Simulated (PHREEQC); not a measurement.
## Reverse-osmosis reject

Model water analysis in mg/kgw, 25 °C, pH 6.79, pe 2.5: Na 1970; K 86.6; Ca 138; Mg 283; Cl 3850; S(6) as SO4 435; Alkalinity as HCO3 9.48; Ba 2.75; Br 2.15.

Cl is adjusted to close the charge balance.
Valence states are taken as typed.

The numbers come from PHREEQC with the ion-association model, phreeqc.dat.

No solid was allowed to form.

### Question
What specific conductance does the model give?

### Answer
specific conductance 11700 µS/cm.

### Question
In which forms is Ba present?

### Answer
Ba+2 86 %, BaSO4 14 % of the Ba.

The solution is supersaturated, for example in Barite, so a real one may precipitate; this is no full list. Species that the database lacks are ignored.
